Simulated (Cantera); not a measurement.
Cantera with NASA thermochemical tables; ideal gases at 1 bar, condensed phases pure. Values are per mole of reaction as written; species without (g) are pure solids or liquids, kept so even where they would boil at 1 bar.

Hg + OH(g) → H(g) + HgO

| T (K) | ΔH° (kJ) | ΔS° (J/K) | ΔG° (kJ) | log10 K |
|---|---|---|---|---|
| 398 | [?] | [?] | [?] | [?] |
| 448 | 89.5 | -70.5 | 121.1 | -14.11 |
| 498 | 90.2 | -68.9 | 124.5 | -13.06 |
| 548 | [?] | [?] | [?] | [?] |
| 598 | 91.9 | -65.8 | 131.3 | -11.47 |
| 648 | 92.9 | -64.3 | 134.5 | -10.84 |
| 698 | 93.8 | -62.9 | 137.7 | -10.31 |
| 748 | 94.8 | -61.5 | 140.8 | -9.83 |

Q: Complete the blanks.

A: 
- 398, ΔH° (kJ): 88.8
- 398, ΔS° (J/K): -72.0
- 398, ΔG° (kJ): 117.5
- 398, log10 K: -15.42
- 548, ΔH° (kJ): 91.0
- 548, ΔS° (J/K): -67.4
- 548, ΔG° (kJ): 127.9
- 548, log10 K: -12.20
